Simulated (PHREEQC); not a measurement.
Predominance of Ca at 25 °C: total Ca 7e-06 mol/kgw, in an inert sodium salt; pH is set by adding NaOH or an inert acid, and the ionic strength runs from 0.10 to 0.42 mol/kgw over the map. No CO2 enters from the air. The second axis is log10 of total P in mol/kgw; Ca is present as Ca, under 0.21 atm of O2. The run lets Portlandite, Hydroxyapatite precipitate or redissolve, and no other solid.  Each point names the form that holds most of the Ca.

The numbers come from PHREEQC with the ion-association model, wateq4f.dat.

At log total P = -1.87, how does the predominant form change with pH (grid from 1 to 9, step 0.5)?

Ca+2 at pH 1 to 8.5; Hydroxyapatite (solid) at pH 9.

At log total P = -1.2, how does the predominant form change with pH (grid from 1 to 9, step 0.5)?

Ca+2 at pH 1 to 6.5; CaHPO4 (aq) at pH 7 to 8; CaPO4- at pH 8.5 to 9.

Phases and species missing from the database can't appear, and slow reactions may keep a real system off this map. H3PO4, which wateq4f.dat lacks, is added to it with the constant of phreeqc.dat.
